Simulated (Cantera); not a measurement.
A closed system holds: 1 mol acetone, 0.35 mol H₂O, 62 mol H₂, held at 11.0 bar.

These are equilibrium values from Cantera (NASA tables, ideal gas, pure condensed phases), not measurements of a reactor. Candidate condensed phases: C, C₆H₆, C₇H₈, C₈H₁₈, H₂O; 110 gas species. The feed counts by its element totals alone. Equilibrium is a limit: real reactors are often held back by kinetics, nucleation or transport. All values below are at 2525 K.

Base state: H₂ 0.958, CO 0.0202, C₂H₂ (acetylene) 0.0113, H 0.00827, CH₄ 0.00144, CH₃ 0.000223, C₂H₄ 7.91e-5, C₄H₂ 5.48e-5 (mole fractions); condensed: gas only.

Task: What changes in the equilibrium state with this change: pressure from 11.0 bar to 79.0 mbar?

Result: 
```csv
species,before,after
H₂,0.958,0.877
H,0.00827,0.0934
CO,0.0202,0.0193
CH₄,0.00144,8.75e-6
C₂H₂ (acetylene),0.0113,0.0105
C₂H₄,7.91e-5,4.85e-7
CH₃,0.000223,1.67e-5
C₂H,7.37e-6,8.49e-5
C₄H₂,5.48e-5,5.22e-5
"C(graphite), mol",0,0.145
```

Task: What changes in the equilibrium state with this change: acetone replaced by CH₃OH?

Result: 
```csv
species,before,after
H₂,0.958,0.971
CO,0.0202,0.0152
H,0.00827,0.00833
C₂H₂ (acetylene),0.0113,5.71e-9
H₂O,4.91e-6,0.00531
C₂H₄,7.91e-5,<1e-9
C₄H₂,5.48e-5,<1e-9
```
